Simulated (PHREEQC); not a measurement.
PHREEQC input (ion-association model, wateq4f.dat):

```
SOLUTION 1
  temp 13
  units mg/kgw
  pH 2.06
  pe 10.5
  Na 1430
  K 246
  Ca 354
  Mg 330
  Cl 666
  S(6) 5470 as SO4
  Cu(2) 36.8
END
```

Output:

```
Initial solution 1.

-----------------------------Solution composition------------------------------

	Elements           Molality       Moles

	Ca                8.832e-03   8.832e-03
	Cl                1.879e-02   1.879e-02
	Cu(2)             5.791e-04   5.791e-04
	K                 6.291e-03   6.291e-03
	Mg                1.357e-02   1.357e-02
	Na                6.220e-02   6.220e-02
	S(6)              5.694e-02   5.694e-02

----------------------------Description of solution----------------------------

                                       pH  =   2.060
                                       pe  =  10.500
                        Activity of water  =   0.997
                 Ionic strength (mol/kgw)  =   1.491e-01
                       Mass of water (kg)  =   1.000e+00
                 Total alkalinity (eq/kg)  =  -2.084e-02
                       Temperature (°C)  =  13.00
                  Electrical balance (eq)  =   2.637e-03
 Percent error, 100*(Cat-|An|)/(Cat+|An|)  =   1.30
                               Iterations  =   6
                                  Total H  = 1.110333e+02
                                  Total O  = 5.573398e+01

----------------------------Distribution of species----------------------------

                                               Log       Log       Log    mole V
   Species          Molality    Activity  Molality  Activity     Gamma  cm³/mol

   H+              1.073e-02   8.710e-03    -1.970    -2.060    -0.090      0.00
   OH-             5.927e-13   4.354e-13   -12.227   -12.361    -0.134     (0)
   H2O             5.551e+01   9.972e-01     1.744    -0.001     0.000     18.03
Ca            8.832e-03
   Ca+2            5.105e-03   1.815e-03    -2.292    -2.741    -0.449     (0)
   CaSO4           3.514e-03   3.637e-03    -2.454    -2.439     0.015     (0)
   CaHSO4+         2.130e-04   1.627e-04    -3.672    -3.789    -0.117     (0)
   CaOH+           4.442e-14   3.449e-14   -13.352   -13.462    -0.110     (0)
Cl            1.879e-02
   Cl-             1.878e-02   1.387e-02    -1.726    -1.858    -0.132     (0)
   CuCl+           3.266e-06   2.430e-06    -5.486    -5.614    -0.128     (0)
   CuCl2           1.528e-08   1.581e-08    -7.816    -7.801     0.015     (0)
   CuCl3-          8.376e-13   6.233e-13   -12.077   -12.205    -0.128     (0)
   CuCl4-2         9.654e-17   3.243e-17   -16.015   -16.489    -0.474     (0)
Cu(2)         5.791e-04
   Cu+2            3.305e-04   1.201e-04    -3.481    -3.921    -0.440     (0)
   CuSO4           2.453e-04   2.539e-04    -3.610    -3.595     0.015     (0)
   CuCl+           3.266e-06   2.430e-06    -5.486    -5.614    -0.128     (0)
   CuCl2           1.528e-08   1.581e-08    -7.816    -7.801     0.015     (0)
   CuOH+           1.848e-10   1.375e-10    -9.733    -9.862    -0.128     (0)
   CuCl3-          8.376e-13   6.233e-13   -12.077   -12.205    -0.128     (0)
   Cu(OH)2         3.178e-14   3.289e-14   -13.498   -13.483     0.015     (0)
   Cu2(OH)2+2      7.019e-15   2.390e-15   -14.154   -14.622    -0.468     (0)
   CuCl4-2         9.654e-17   3.243e-17   -16.015   -16.489    -0.474     (0)
   Cu(OH)3-        2.970e-25   2.269e-25   -24.527   -24.644    -0.117     (0)
   Cu(OH)4-2       1.522e-35   5.183e-36   -34.818   -35.285    -0.468     (0)
H(0)          1.175e-28
   H2              5.877e-29   6.082e-29   -28.231   -28.216     0.015     (0)
K             6.291e-03
   K+              5.928e-03   4.377e-03    -2.227    -2.359    -0.132     (0)
   KSO4-           3.636e-04   2.791e-04    -3.439    -3.554    -0.115     (0)
Mg            1.357e-02
   Mg+2            8.011e-03   3.002e-03    -2.096    -2.523    -0.426     (0)
   MgSO4           5.562e-03   5.757e-03    -2.255    -2.240     0.015     (0)
   MgOH+           5.152e-13   4.035e-13   -12.288   -12.394    -0.106     (0)
Na            6.220e-02
   Na+             5.913e-02   4.515e-02    -1.228    -1.345    -0.117     (0)
   NaSO4-          3.074e-03   2.359e-03    -2.512    -2.627    -0.115     (0)
O(0)          0.000e+00
   O2              0.000e+00   1.034e-40   -40.001   -39.986     0.015     (0)
S(6)          5.694e-02
   SO4-2           3.407e-02   1.129e-02    -1.468    -1.947    -0.480     (0)
   HSO4-           9.903e-03   7.457e-03    -2.004    -2.127    -0.123     (0)
   MgSO4           5.562e-03   5.757e-03    -2.255    -2.240     0.015     (0)
   CaSO4           3.514e-03   3.637e-03    -2.454    -2.439     0.015     (0)
   NaSO4-          3.074e-03   2.359e-03    -2.512    -2.627    -0.115     (0)
   KSO4-           3.636e-04   2.791e-04    -3.439    -3.554    -0.115     (0)
   CuSO4           2.453e-04   2.539e-04    -3.610    -3.595     0.015     (0)
   CaHSO4+         2.130e-04   1.627e-04    -3.672    -3.789    -0.117     (0)

------------------------------Saturation indices-------------------------------

  Phase               SI** log IAP   log K(286 K,   1 atm)

  Antlerite       -13.76     -5.47    8.29  Cu3(OH)4SO4
  Atacamite       -11.44     -3.52    7.91  Cu2(OH)3Cl
  Brochantite     -20.62     -5.28   15.34  Cu4(OH)6SO4
  Brucite         -16.08      1.59   17.67  Mg(OH)2
  Chalcanthite     -3.19     -5.87   -2.68  CuSO4:5H2O
  Cu(OH)2          -8.91      0.20    9.11  Cu(OH)2
  CuOCuSO4        -18.29     -5.67   12.62  CuO:CuSO4
  CuSO4            -9.44     -5.87    3.57  CuSO4
  Epsomite         -2.25     -4.48   -2.23  MgSO4:7H2O
  Gypsum           -0.10     -4.69   -4.59  CaSO4:2H2O
  H2(g)           -25.12    -28.22   -3.10  H2
  H2O(g)           -1.83     -0.00    1.83  H2O
  Halite           -4.76     -3.20    1.55  NaCl
  Langite         -23.29     -5.28   18.01  Cu4(OH)6SO4:H2O
  Melanothallite  -11.75     -7.64    4.11  CuCl2
  Mirabilite       -2.95     -4.65   -1.70  Na2SO4:10H2O
  O2(g)           -37.19    -39.99   -2.79  O2
  Portlandite     -22.38      1.38   23.75  Ca(OH)2
  Tenorite         -7.89      0.20    8.09  CuO
  Thenardite       -4.48     -4.64   -0.16  Na2SO4

**For a gas, SI = log10(fugacity). Fugacity = pressure * phi / 1 atm.
  For ideal gases, phi = 1.
```

Precipitation was switched off in this run. At this temperature some constants are extrapolated from 25 °C, and those without enthalpy data are left unchanged. Rows of some solids may be left out of the saturation table. Solids whose constants lack an enthalpy keep their 25 °C log K in the table.
